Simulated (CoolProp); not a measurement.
A single-stage vapour-compression cycle with the fluid: evaporating at 232.15 K (dew point), condensing at 265.15 K (bubble point), superheat 2 K, subcooling 5 K, compressor efficiency 0.6, no pressure losses. The same conditions are run with several fluids, on thermodynamics alone (safety and materials aside).

Values from CoolProp's reference Helmholtz-energy equation of state of each fluid (n-perfluorobutane: Gao 2022; trans-2-butene: Lemmon 2005; vinyl chloride: Thol 2022; R407C: Lemmon 2003; R13: Platzer 1990; CHF3 (R23): Penoncello 2003). The equations of Platzer and Polt are older, rougher fits. Blends and air are pseudo-pure fits.

| fluid | cooling COP | pressure ratio | discharge temperature (K) | refrigerating effect (kJ/kg) | volumetric capacity (kJ/m³) |
|---|---|---|---|---|---|
| n-perfluorobutane | 3.62 | 5.22 | 265.1 | 81.3 | 152 |
| trans-2-butene | (withheld) | 4.87 | 302.8 | 385 | 164 |
| vinyl chloride | 3.84 | 4.50 | (withheld) | 337 | 312 |
| R407C | (withheld) | 5.33 | 322.9 | 207 | 772 |
| R13 | (withheld) | (withheld) | (withheld) | 98.4 | (withheld) |
| CHF3 (R23) | 3.48 | 2.93 | 308.1 | 161 | 4590 |

### Question
Fill in the missing entries.

### Answer

- trans-2-butene, cooling COP: 3.92
- vinyl chloride, discharge temperature (K): 340.3
- R407C, cooling COP: 3.08
- R13, cooling COP: 3.49
- R13, pressure ratio: 2.75
- R13, discharge temperature (K): 291.5
- R13, volumetric capacity (kJ/m³): 3540

The compression ends wet for: n-perfluorobutane.
